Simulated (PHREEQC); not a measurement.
Predominance of As at 25 °C: total As 0.003 mol/kgw, Br 0.011, F 0.018, in an inert sodium salt; pH is set by adding NaOH or an inert acid, and the ionic strength runs from 0.11 to 0.26 mol/kgw over the map. No CO2 enters from the air. The second axis is pe, inside the stability field of water, with full redox equilibrium. Only these solids could form: Arsenolite, As_native.  Each point names the form that holds most of the As.

Equilibrium calculation in PHREEQC: ion-association model, wateq4f.dat.

Task: At pe = -2.5, how does the predominant form change with pH (grid from 3 to 13, step 1)?

Result: As_native (solid) at pH 3 to 5; H3AsO3 (aq) at pH 6 to 8; HAsO4-2 at pH 9 to 11; AsO4-3 at pH 12 to 13.

Task: At pe = 5, how does the predominant form change with pH (grid from 1 to 13, step 1)?

Result: H3AsO3 (aq) at pH 1 to 3; H2AsO4- at pH 4 to 6; HAsO4-2 at pH 7 to 11; AsO4-3 at pH 12 to 13.

Phases and species missing from the database can't appear, and slow reactions may keep a real system off this map.  Bromine and chlorine redox is not in the database.
